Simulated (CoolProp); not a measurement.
The fluid at 293.15 K and 8 MPa flows at 13 m/s in a round tube of 6 mm bore and 1.5 µm roughness, fully developed (64/Re and Nu = 3.66 if laminar; Colebrook and Gnielinski if turbulent). The same conditions are run with several fluids, on thermodynamics alone (safety and materials aside).

The numbers come from the reference Helmholtz-energy equation of state of each fluid (CHF3 (R23): Penoncello 2003; R22: Kamei 1995; propane: Lemmon 2009; R11: Jacobsen 1992; n-decane: Lemmon 2006) in CoolProp.

Problem. Rank CHF3 (R23), R22, propane, R11, n-decane by Reynolds number, highest first.

Solution. CHF3 (R23) (927000), R22 (638000), propane (350000), R11 (238000), n-decane (57300)

```csv
fluid,Darcy friction factor,pressure drop (Pa/m),heat-transfer coefficient (W/(m² K)),mass flow (kg/h)
CHF3 (R23),0.0153,209000,32800,1290
R22,0.0156,273000,28100,1650
propane,0.0164,119000,22100,684
R11,0.0171,362000,17500,1990
n-decane,0.0212,220000,11900,974
```

Transport values come from each fluid's own correlations; those of R22, R11 are estimates that may be off by 10 % or more.
